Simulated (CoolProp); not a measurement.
The fluid at 257.89 K and 0.124 MPa is compressed adiabatically to 0.546 MPa with isentropic efficiency 0.85. The same conditions are run with several fluids, on thermodynamics alone (safety and materials aside).

Model: reference Helmholtz-energy equation of state of each fluid (C3F8 (R218): Lemmon 2006; propane: Lemmon 2009; R407C: Lemmon 2003; dry air: Lemmon 2000; R1123: Akasaka 2020), in CoolProp. Blends and air are pseudo-pure fits.

Rank C3F8 (R218), propane, R407C, dry air, R1123 by work (kJ/kg), highest first.

dry air (161), propane (88.4), R1123 (48.5), R407C (45.3), C3F8 (R218) (19.1)

```json
[
 {"fluid": "C3F8 (R218)", "final temperature (K)": "290.0", "final density (kg/m³)": "49.9"},
 {"fluid": "propane", "final temperature (K)": "318.2", "final density (kg/m³)": "9.83"},
 {"fluid": "R407C", "final temperature (K)": "319.8", "final density (kg/m³)": "19.0"},
 {"fluid": "dry air", "final temperature (K)": "417.5", "final density (kg/m³)": "4.55"},
 {"fluid": "R1123", "final temperature (K)": "320.7", "final density (kg/m³)": "17.7"}
]
```
